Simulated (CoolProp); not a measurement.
The fluid at 298.15 K and 0.144 MPa flows at 18 m/s in a round tube of 12.7 mm bore and 15 µm roughness, fully developed (64/Re and Nu = 3.66 if laminar; Colebrook and Gnielinski if turbulent). The same conditions are run with several fluids, on thermodynamics alone (safety and materials aside).

Computed with CoolProp (reference Helmholtz-energy equation of state of each fluid (R134a: Tillner-Roth 1994; CHF3 (R23): Penoncello 2003; R407C: Lemmon 2003; R1234yf: Lemmon 2022; C2F6 (R116): Lemmon 2006)). Blends and air are pseudo-pure fits.

```csv
fluid,Reynolds number,Darcy friction factor,pressure drop (Pa/m),heat-transfer coefficient (W/(m² K)),mass flow (kg/h)
R134a,[?],0.0225,1750,[?],50.1
CHF3 (R23),63000,0.0238,1250,177,33.8
R407C,95600,0.0229,1490,[?],42.1
R1234yf,126000,0.0223,1950,340,56.2
C2F6 (R116),132000,0.0223,2310,358,66.8
```

Question: Fill in the missing entries.

Answer: 
- R134a, Reynolds number: 118000
- R134a, heat-transfer coefficient (W/(m² K)): 297
- R407C, heat-transfer coefficient (W/(m² K)): 246

Transport values come from each fluid's own correlations; those of R134a, R1234yf, C2F6 (R116) are estimates that may be off by 10 % or more.
